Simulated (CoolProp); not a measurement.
A single-stage vapour-compression cycle with CHF3 (R23): evaporating at 205.15 K (dew point), condensing at 228.15 K (bubble point), superheat 0 K, subcooling 8 K, compressor efficiency 0.75, no pressure losses. Each further row changes one setting.

Computed with CoolProp (reference Helmholtz-energy equation of state, Penoncello 2003).

| case | cooling COP | pressure ratio | discharge temperature (K) | refrigerating effect (kJ/kg) | volumetric capacity (kJ/m³) |
|---|---|---|---|---|---|
| as stated | 6.26 | 2.73 | 259.8 | 208 | 1960 |
| evaporating temperature 210.15 K | 8.38 | (withheld) | 251.6 | 210 | 2480 |
| condensing temperature 223.15 K | (withheld) | 2.24 | 248.4 | 214 | 2020 |
| subcooling 13 K | (withheld) | 2.73 | 259.8 | 214 | 2020 |
| superheat 10 K | (withheld) | 2.73 | 272.0 | 215 | (withheld) |
| compressor efficiency 0.65 | (withheld) | 2.73 | 266.4 | 208 | 1960 |

**Question.** What belongs in the gaps?

**Answer.** 
- evaporating temperature 210.15 K, pressure ratio: 2.15
- condensing temperature 223.15 K, cooling COP: 8.19
- subcooling 13 K, cooling COP: 6.45
- superheat 10 K, cooling COP: 6.10
- superheat 10 K, volumetric capacity (kJ/m³): 1910
- compressor efficiency 0.65, cooling COP: 5.42
